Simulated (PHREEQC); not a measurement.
PHREEQC input (ion-association model, phreeqc.dat):

```
SOLUTION 1
  temp 25
  units mmol/kgw
  pH 7 charge
  S(6) 1.42
  Ca 1.1
  Cl 0.092
  Zn 0.046
  Mn(2) 0.32
END
```

Output (species under 1e-08 mol/kgw left out):

```
Initial solution 1.

-----------------------------Solution composition------------------------------

	Elements           Molality       Moles

	Ca                1.100e-03   1.100e-03
	Cl                9.200e-05   9.200e-05
	Mn(2)             3.200e-04   3.200e-04
	S(6)              1.420e-03   1.420e-03
	Zn                4.600e-05   4.600e-05

----------------------------Description of solution----------------------------

                                       pH  =   6.664      Charge balance
                                       pe  =   4.000
    Specific Conductance (µS/cm,  25°C)  = 324
                        Density (g/cm³)  =   0.99725
                               Volume (L)  =   1.00296
                        Activity of water  =   1.000
                 Ionic strength (mol/kgw)  =   5.172e-03
                       Mass of water (kg)  =   1.000e+00
                 Total alkalinity (eq/kg)  =   6.274e-19
                       Temperature (°C)  =  25.00
                  Electrical balance (eq)  =  -2.714e-17
 Percent error, 100*(Cat-|An|)/(Cat+|An|)  =  -0.00
                               Iterations  =   4
                                  Total H  = 1.110124e+02
                                  Total O  = 5.551190e+01

----------------------------Distribution of species----------------------------

                                               Log       Log       Log    mole V
   Species          Molality    Activity  Molality  Activity     Gamma  cm³/mol

   H+              2.322e-07   2.166e-07    -6.634    -6.664    -0.030      0.00
   OH-             5.052e-08   4.673e-08    -7.297    -7.330    -0.034     -4.06
   H2O             5.551e+01   1.000e+00     1.744    -0.000     0.000     18.07
Ca            1.100e-03
   Ca+2            9.801e-04   7.259e-04    -3.009    -3.139    -0.130    -18.01
   CaSO4           1.199e-04   1.200e-04    -3.921    -3.921     0.001      7.50
Cl            9.200e-05
   Cl-             9.191e-05   8.505e-05    -4.037    -4.070    -0.034     18.11
   MnCl+           7.919e-08   7.343e-08    -7.101    -7.134    -0.033     -3.06
Mn(2)         3.200e-04
   Mn+2            2.849e-04   2.119e-04    -3.545    -3.674    -0.129    -20.23
   MnSO4           3.500e-05   3.505e-05    -4.456    -4.455     0.001     22.54
   MnCl+           7.919e-08   7.343e-08    -7.101    -7.134    -0.033     -3.06
   MnOH+           2.712e-08   2.515e-08    -7.567    -7.599    -0.033     (0)
S(6)          1.420e-03
   SO4-2           1.259e-03   9.299e-04    -2.900    -3.032    -0.131     14.66
   CaSO4           1.199e-04   1.200e-04    -3.921    -3.921     0.001      7.50
   MnSO4           3.500e-05   3.505e-05    -4.456    -4.455     0.001     22.54
   ZnSO4           6.344e-06   6.352e-06    -5.198    -5.197     0.001     21.71
   Zn(SO4)2-2      6.532e-08   4.801e-08    -7.185    -7.319    -0.134    -12.95
   HSO4-           2.115e-08   1.958e-08    -7.675    -7.708    -0.033     40.31
Zn            4.600e-05
   Zn+2            3.942e-05   2.914e-05    -4.404    -4.536    -0.131    -25.23
   ZnSO4           6.344e-06   6.352e-06    -5.198    -5.197     0.001     21.71
   ZnOH+           1.593e-07   1.475e-07    -6.798    -6.831    -0.033     (0)
   Zn(SO4)2-2      6.532e-08   4.801e-08    -7.185    -7.319    -0.134    -12.95

------------------------------Saturation indices-------------------------------

  Phase               SI** log IAP   log K(298 K,   1 atm)

  Gypsum           -1.59     -6.17   -4.58  CaSO4:2H2O
  H2(g)           -21.38    -24.48   -3.10  H2
  H2O(g)           -1.50     -0.00    1.50  H2O
  Hausmannite     -10.74     50.29   61.03  Mn3O4
  Manganite        -5.02     20.32   25.34  MnOOH
  O2(g)           -40.53    -43.42   -2.89  O2
  Pyrochroite      -5.55      9.65   15.20  Mn(OH)2
  Pyrolusite      -10.40     30.98   41.38  MnO2:H2O
  Zn(OH)2(e)       -2.71      8.79   11.50  Zn(OH)2

**For a gas, SI = log10(fugacity). Fugacity = pressure * phi / 1 atm.
  For ideal gases, phi = 1.
```

This is a speciation only: nothing precipitates in the calculation. Species that the database lacks are ignored. Rows of some solids may be left out of the saturation table. The pe isn't typed and stays at its default of 4, so the indices of metals, sulfur and redox gases mean little.
